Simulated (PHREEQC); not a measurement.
Part of a PHREEQC output (Pitzer model, pitzer.dat) (species under 1e-09 mol/kgw left out):

```
Initial solution 1.

-----------------------------Solution composition------------------------------

	Elements           Molality       Moles

	Br                1.100e-02   1.100e-02
	Mn                1.000e-04   1.000e-04
	S(6)              1.000e-04   1.000e-04

----------------------------Description of solution----------------------------

                                       pH  =   2.004      Charge balance
                                       pe  =   4.000
    Specific Conductance (µS/cm,  25°C)  = 4345
                        Density (g/cm³)  =   0.99767
                               Volume (L)  =   1.00324
                        Activity of water  =   1.000
                 Ionic strength (mol/kgw)  =   1.132e-02
                       Mass of water (kg)  =   1.000e+00
                 Total alkalinity (eq/kg)  =  -1.100e-02
                       Temperature (°C)  =  25.00
                  Electrical balance (eq)  =  -1.886e-12
 Percent error, 100*(Cat-|An|)/(Cat+|An|)  =  -0.00
                               Iterations  =  14
                         Gamma iterations  =   3
                      Osmotic coefficient  =   0.96745
                         Density of water  =   0.99704
                                  Total H  = 1.110234e+02
                                  Total O  = 5.550662e+01

----------------------------Distribution of species----------------------------

                                                    MacInnes  MacInnes
                                MacInnes       Log       Log       Log    mole V
   Species          Molality    Activity  Molality  Activity     Gamma  cm³/mol

   H+              1.096e-02   9.916e-03    -1.960    -2.004    -0.044      0.00
   H2O             5.551e+01   9.996e-01     1.744    -0.000     0.000     18.07
Br            1.100e-02
   Br-             1.100e-02   9.865e-03    -1.959    -2.006    -0.047     24.74
Mn            1.000e-04
   Mn+2            1.000e-04   6.207e-05    -4.000    -4.207    -0.207    -19.77
S(6)          1.000e-04
   SO4-2           6.099e-05   3.718e-05    -4.215    -4.430    -0.215     14.75
   HSO4-           3.901e-05   3.513e-05    -4.409    -4.454    -0.046     40.35

------------------------------Saturation indices-------------------------------

  Phase               SI** log IAP   log K(298 K,   1 atm)

  H2O(g)           -1.50     -0.00    1.50  H2O

**For a gas, SI = log10(fugacity). Fugacity = pressure * phi / 1 atm.
  For ideal gases, phi = 1.
```

### Question
What share of the S does its main species hold, and what mean charge does dissolved S carry?

### Answer
SO4-2 holds 61 % of the S; over all its species the charge per S is -1.61.

This is a speciation only: nothing precipitates in the calculation. Rows of some solids may be left out of the saturation table. The pe isn't typed and stays at its default of 4, so the indices of metals, sulfur and redox gases mean little.
